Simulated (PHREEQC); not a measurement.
PHREEQC input (ion-association model, phreeqc.dat):

```
SOLUTION 1
  temp 90
  units mol/kgw
  pH 7 charge
  N(5) 0.024
  Cu(2) 0.012
  B 0.00094
  F 0.00376
  Cl 0.21
  K 0.21
END
```

Output (species under 1e-08 mol/kgw left out):

```
Initial solution 1.

-----------------------------Solution composition------------------------------

	Elements           Molality       Moles

	B                 9.400e-04   9.400e-04
	Cl                2.100e-01   2.100e-01
	Cu(2)             1.200e-02   1.200e-02
	F                 3.760e-03   3.760e-03
	K                 2.100e-01   2.100e-01
	N(5)              2.400e-02   2.400e-02

----------------------------Description of solution----------------------------

                                       pH  =   3.097      Charge balance
                                       pe  =   4.000
    Specific Conductance (µS/cm,  90°C)  = 70867
                        Density (g/cm³)  =   0.97659
                               Volume (L)  =   1.04244
                        Activity of water  =   0.992
                 Ionic strength (mol/kgw)  =   2.300e-01
                       Mass of water (kg)  =   1.000e+00
                 Total alkalinity (eq/kg)  =  -3.760e-03
                       Temperature (°C)  =  90.00
                  Electrical balance (eq)  =  -3.388e-12
 Percent error, 100*(Cat-|An|)/(Cat+|An|)  =  -0.00
                               Iterations  =   8
                                  Total H  = 1.110189e+02
                                  Total O  = 5.558096e+01

----------------------------Distribution of species----------------------------

                                               Log       Log       Log    mole V
   Species          Molality    Activity  Molality  Activity     Gamma  cm³/mol

   H+              1.039e-03   7.994e-04    -2.984    -3.097    -0.114      0.00
   H2O             5.551e+01   9.923e-01     1.744    -0.003     0.000     18.66
B             9.400e-04
   H3BO3           8.916e-04   9.401e-04    -3.050    -3.027     0.023     42.04
   BF2(OH)2-       2.961e-05   2.100e-05    -4.529    -4.678    -0.149     (0)
   BF4-            1.202e-05   8.523e-06    -4.920    -5.069    -0.149     (0)
   BF3OH-          6.221e-06   4.412e-06    -5.206    -5.355    -0.149     (0)
   BF(OH)3-        5.827e-07   4.132e-07    -6.235    -6.384    -0.149     (0)
Cl            2.100e-01
   Cl-             2.012e-01   1.353e-01    -0.696    -0.869    -0.172     17.59
   CuCl+           7.550e-03   5.106e-03    -2.122    -2.292    -0.170     -6.99
   CuCl2           6.266e-04   6.607e-04    -3.203    -3.180     0.023     70.03
   CuCl3-          1.207e-06   8.164e-07    -5.918    -6.088    -0.170     (0)
Cu(2)         1.200e-02
   CuCl+           7.550e-03   5.106e-03    -2.122    -2.292    -0.170     -6.99
   Cu+2            3.795e-03   1.028e-03    -2.421    -2.988    -0.567    -27.27
   CuCl2           6.266e-04   6.607e-04    -3.203    -3.180     0.023     70.03
   CuF+            2.717e-05   1.927e-05    -4.566    -4.715    -0.149     (0)
   CuCl3-          1.207e-06   8.164e-07    -5.918    -6.088    -0.170     (0)
   Cu2(OH)2+2      5.637e-08   1.425e-08    -7.249    -7.846    -0.597     (0)
   CuOH+           1.887e-08   1.276e-08    -7.724    -7.894    -0.170     (0)
F             3.760e-03
   HF              2.633e-03   2.776e-03    -2.580    -2.557     0.023     14.03
   F-              9.527e-04   6.314e-04    -3.021    -3.200    -0.179     -2.49
   BF2(OH)2-       2.961e-05   2.100e-05    -4.529    -4.678    -0.149     (0)
   CuF+            2.717e-05   1.927e-05    -4.566    -4.715    -0.149     (0)
   BF4-            1.202e-05   8.523e-06    -4.920    -5.069    -0.149     (0)
   HF2-            1.022e-05   7.250e-06    -4.990    -5.140    -0.149     22.75
   BF3OH-          6.221e-06   4.412e-06    -5.206    -5.355    -0.149     (0)
   BF(OH)3-        5.827e-07   4.132e-07    -6.235    -6.384    -0.149     (0)
K             2.100e-01
   K+              2.100e-01   1.403e-01    -0.678    -0.853    -0.175     10.53
N(5)          2.400e-02
   NO3-            2.400e-02   1.555e-02    -1.620    -1.808    -0.188     32.91

------------------------------Saturation indices-------------------------------

  Phase               SI** log IAP   log K(363 K,   1 atm)

  H2(g)           -14.46    -17.58   -3.12  H2
  H2O(g)           -0.17     -0.00    0.16  H2O
  O2(g)           -36.90    -40.01   -3.11  O2
  Sylvite          -2.89     -1.72    1.17  KCl

**For a gas, SI = log10(fugacity). Fugacity = pressure * phi / 1 atm.
  For ideal gases, phi = 1.
```

Precipitation was switched off in this run. At this temperature some constants are extrapolated from 25 °C, and those without enthalpy data are left unchanged. Real BF4- forms and hydrolyses slowly; the run takes it at equilibrium. Rows of some solids may be left out of the saturation table. The pe isn't typed and stays at its default of 4, so the indices of metals, sulfur and redox gases mean little. Solids whose constants lack an enthalpy keep their 25 °C log K in the table.
